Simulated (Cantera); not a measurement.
A perfectly stirred reactor is fed with C2H6 : O2 : N2 = 0.0098 : 0.033 : 1 (molar parts), equivalence ratio 1.0, at 5330 Torr; it is held at 1300 K, and followed from long to short residence time.

Detailed kinetics in Cantera: GRI-Mech 3.0 (53 species, 325 reactions). The temperature is held fixed by assumption; the heat of reaction is taken as removed at once.

```
quantity                  before     after
----------------------  --------  --------
x(C2H6) at τ = 1.70 s    5.11e-6   2.92e-5
x(O2) at τ = 1.70 s     0.000263  0.000861
x(OH) at τ = 1.70 s      7.94e-7   1.83e-7
x(CO2) at τ = 1.70 s      0.0170    0.0159
x(H2O2) at τ = 1.70 s    2.45e-9   1.17e-7
x(C2H6) at τ = 28.0 ms   5.00e-5  0.000364
x(O2) at τ = 28.0 ms     0.00261   0.00854
x(OH) at τ = 28.0 ms     5.14e-6   1.11e-6
x(CO2) at τ = 28.0 ms     0.0134   0.00702
x(H2O2) at τ = 28.0 ms   1.07e-7   1.35e-5
```

### Question
Name the change that produced these shifts.
(A) N2 1 to 0.54 parts
(B) temperature 1300 to 1125 K
(C) temperature 1300 to 948 K
(D) O2 0.033 to 0.015 parts

### Answer
B, temperature 1300 to 1125 K
